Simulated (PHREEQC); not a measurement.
Part of a PHREEQC output (ion-association model, phreeqc.dat) (species under 1e-09 mol/kgw left out):

```
Initial solution 1.

-----------------------------Solution composition------------------------------

	Elements           Molality       Moles

	Br                4.400e-02   4.400e-02
	C(4)              1.638e-05   1.638e-05  Equilibrium with CO2(g)
	Cl                4.200e-04   4.200e-04
	K                 2.600e-03   2.600e-03
	Li                4.400e-02   4.400e-02
	Na                4.200e-04   4.200e-04
	S(6)              1.300e-03   1.300e-03

----------------------------Description of solution----------------------------

                                       pH  =   5.615      Charge balance
                                       pe  =   4.000
    Specific Conductance (µS/cm,  25°C)  = 4736
                        Density (g/cm³)  =   1.00002
                               Volume (L)  =   1.00405
                        Activity of water  =   0.998
                 Ionic strength (mol/kgw)  =   4.809e-02
                       Mass of water (kg)  =   1.000e+00
                 Total alkalinity (eq/kg)  =  -1.333e-14
                       Total CO2 (mol/kg)  =   1.638e-05
                       Temperature (°C)  =  25.00
                  Electrical balance (eq)  =  -1.573e-14
 Percent error, 100*(Cat-|An|)/(Cat+|An|)  =  -0.00
                               Iterations  =   8
                                  Total H  = 1.110124e+02
                                  Total O  = 5.551145e+01

----------------------------Distribution of species----------------------------

                                               Log       Log       Log    mole V
   Species          Molality    Activity  Molality  Activity     Gamma  cm³/mol

   H+              2.834e-06   2.424e-06    -5.548    -5.615    -0.068      0.00
   OH-             5.120e-09   4.168e-09    -8.291    -8.380    -0.089     -3.88
   H2O             5.551e+01   9.984e-01     1.744    -0.001     0.000     18.07
Br            4.400e-02
   Br-             4.400e-02   3.560e-02    -1.357    -1.449    -0.092     24.73
C(4)          1.638e-05
   CO2             1.340e-05   1.355e-05    -4.873    -4.868     0.005     34.43
   HCO3-           2.987e-06   2.481e-06    -5.525    -5.605    -0.081     24.97
Cl            4.200e-04
   Cl-             4.200e-04   3.431e-04    -3.377    -3.465    -0.088     18.25
K             2.600e-03
   K+              2.590e-03   2.112e-03    -2.587    -2.675    -0.089      9.17
   KSO4-           9.858e-06   8.190e-06    -5.006    -5.087    -0.081     34.28
Li            4.400e-02
   Li+             4.389e-02   3.667e-02    -1.358    -1.436    -0.078     -1.23
   LiSO4-          1.067e-04   8.833e-05    -3.972    -4.054    -0.082     (0)
Na            4.200e-04
   Na+             4.188e-04   3.464e-04    -3.378    -3.460    -0.082     -1.22
   NaSO4-          1.153e-06   9.580e-07    -5.938    -6.019    -0.081     15.41
S(6)          1.300e-03
   SO4-2           1.182e-03   5.518e-04    -2.927    -3.258    -0.331     15.22
   LiSO4-          1.067e-04   8.833e-05    -3.972    -4.054    -0.082     (0)
   KSO4-           9.858e-06   8.190e-06    -5.006    -5.087    -0.081     34.28
   NaSO4-          1.153e-06   9.580e-07    -5.938    -6.019    -0.081     15.41
   HSO4-           1.580e-07   1.301e-07    -6.801    -6.886    -0.084     40.45

------------------------------Saturation indices-------------------------------

  Phase               SI** log IAP   log K(298 K,   1 atm)

  CO2(g)           -3.40     -4.87   -1.47  CO2	 Pressure   0.0 atm, phi 1.000
  H2(g)           -19.28    -22.38   -3.10  H2
  H2O(g)           -1.50     -0.00    1.50  H2O
  Halite           -8.50     -6.93    1.57  NaCl
  O2(g)           -44.73    -47.62   -2.89  O2
  Sylvite          -7.04     -6.14    0.90  KCl

**For a gas, SI = log10(fugacity). Fugacity = pressure * phi / 1 atm.
  For ideal gases, phi = 1.
```

### Question
What share of the C does its main species hold, and what mean charge does dissolved C carry?

### Answer
CO2 holds 82 % of the C; over all its species the charge per C is -0.18.

This is a speciation only: nothing precipitates in the calculation. Complexes and solids missing from the database can't appear. Rows of some solids may be left out of the saturation table. The pe isn't typed and stays at its default of 4, so the indices of metals, sulfur and redox gases mean little.
